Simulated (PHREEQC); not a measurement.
Part of a PHREEQC output (ion-association model, phreeqc.dat) (species under 1e-09 mol/kgw left out):

```
Initial solution 1.

-----------------------------Solution composition------------------------------

	Elements           Molality       Moles

	Cl                5.200e-03   5.200e-03
	F                 4.200e-04   4.200e-04
	Na                1.756e-01   1.756e-01
	S(6)              1.700e-01   1.700e-01

----------------------------Description of solution----------------------------

                                       pH  =   1.260      Charge balance
                                       pe  =   4.000
    Specific Conductance (µS/cm,  21°C)  = 31475
                        Density (g/cm³)  =   1.01352
                               Volume (L)  =   1.00712
                        Activity of water  =   0.993
                 Ionic strength (mol/kgw)  =   2.920e-01
                       Mass of water (kg)  =   1.000e+00
                 Total alkalinity (eq/kg)  =  -1.700e-01
                       Temperature (°C)  =  21.00
                  Electrical balance (eq)  =  -5.482e-15
 Percent error, 100*(Cat-|An|)/(Cat+|An|)  =  -0.00
                               Iterations  =   9
                                  Total H  = 1.111824e+02
                                  Total O  = 5.618622e+01

----------------------------Distribution of species----------------------------

                                               Log       Log       Log    mole V
   Species          Molality    Activity  Molality  Activity     Gamma  cm³/mol

   H+              7.006e-02   5.495e-02    -1.155    -1.260    -0.106      0.00
   H2O             5.551e+01   9.930e-01     1.744    -0.003     0.000     18.05
Cl            5.200e-03
   Cl-             5.200e-03   3.584e-03    -2.284    -2.446    -0.162     18.40
F             4.200e-04
   HF              4.111e-04   4.397e-04    -3.386    -3.357     0.029     12.31
   F-              8.457e-06   5.731e-06    -5.073    -5.242    -0.169     -0.91
   NaF             3.696e-07   3.953e-07    -6.432    -6.403     0.029      7.10
   HF2-            1.272e-08   9.356e-09    -7.896    -8.029    -0.133     22.33
Na            1.756e-01
   Na+             1.636e-01   1.199e-01    -0.786    -0.921    -0.135     -1.03
   NaSO4-          1.207e-02   8.743e-03    -1.918    -2.058    -0.140     18.50
   NaF             3.696e-07   3.953e-07    -6.432    -6.403     0.029      7.10
S(6)          1.700e-01
   HSO4-           9.953e-02   7.321e-02    -1.002    -1.135    -0.133     40.43
   SO4-2           5.841e-02   1.493e-02    -1.234    -1.826    -0.592     15.81
   NaSO4-          1.207e-02   8.743e-03    -1.918    -2.058    -0.140     18.50

------------------------------Saturation indices-------------------------------

  Phase               SI** log IAP   log K(294 K,   1 atm)

  H2(g)           -10.56    -13.65   -3.09  H2
  H2O(g)           -1.61     -0.00    1.61  H2O
  Halite           -4.93     -3.37    1.57  NaCl
  O2(g)           -63.53    -66.39   -2.86  O2

**For a gas, SI = log10(fugacity). Fugacity = pressure * phi / 1 atm.
  For ideal gases, phi = 1.
```

Question: What share of the Na does its main species hold, and what mean charge does dissolved Na carry?

Answer: Na+ holds 93 % of the Na; over all its species the charge per Na is 0.86.

No solid was allowed to form. Rows of some solids may be left out of the saturation table. The pe isn't typed and stays at its default of 4, so the indices of metals, sulfur and redox gases mean little.
